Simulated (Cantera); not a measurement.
Feed: 1 mol Al2O3, a varied amount of H2, 0.68 mol N2, equilibrated at 0.133 bar.

These are equilibrium values from Cantera (NASA tables, ideal gas, pure condensed phases), not measurements of a reactor. Candidate condensed phases: Al, AlN, Al2O3, H2O; 35 gas species. Mutual solubility and eutectic melting of coexisting phases are not modelled. Rates play no part.

Q: What condenses at these points (T in K, n(H2) in mol): (848, 4.6); (1673, 20); (1598, 60); (1148, 41); (1148, 4.6)?

A: 
| T (K) | n(H2) in mol | condensed phases | Al condensed (%) |
|---|---|---|---|
| 848 | 4.6 | Al2O3 | 100.0 |
| 1673 | 20 | Al2O3 | 100.0 |
| 1598 | 60 | AlN + Al2O3 | 100.0 |
| 1148 | 41 | Al2O3 | 100.0 |
| 1148 | 4.6 | Al2O3 | 100.0 |
